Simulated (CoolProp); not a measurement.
The fluid at 354.65 K and 0.299 MPa flows at 1.3 m/s in a round tube of 20 mm bore and 15 µm roughness, fully developed (64/Re and Nu = 3.66 if laminar; Colebrook and Gnielinski if turbulent). The same conditions are run with several fluids, on thermodynamics alone (safety and materials aside).

Computed with CoolProp (reference Helmholtz-energy equation of state of each fluid (CHF3 (R23): Penoncello 2003; propane: Lemmon 2009; R152A: Outcalt 1996; n-butane: Bücker 2006)).

```csv
fluid,Reynolds number,Darcy friction factor,pressure drop (Pa/m),heat-transfer coefficient (W/(m² K)),mass flow (kg/h)
CHF3 (R23),10700,0.0315,9.58,___,10.6
propane,12400,0.0305,5.92,47.3,___
R152A,___,0.0298,___,___,10.2
n-butane,18300,0.0280,7.33,___,9.13
```

Task: Complete the blanks.

Result: 
- CHF3 (R23), heat-transfer coefficient (W/(m² K)): 29.8
- propane, mass flow (kg/h): 6.76
- R152A, Reynolds number: 13600
- R152A, pressure drop (Pa/m): 8.74
- R152A, heat-transfer coefficient (W/(m² K)): 41.6
- n-butane, heat-transfer coefficient (W/(m² K)): 60.5

Transport values come from each fluid's own correlations; those of R152A are estimates that may be off by 10 % or more.
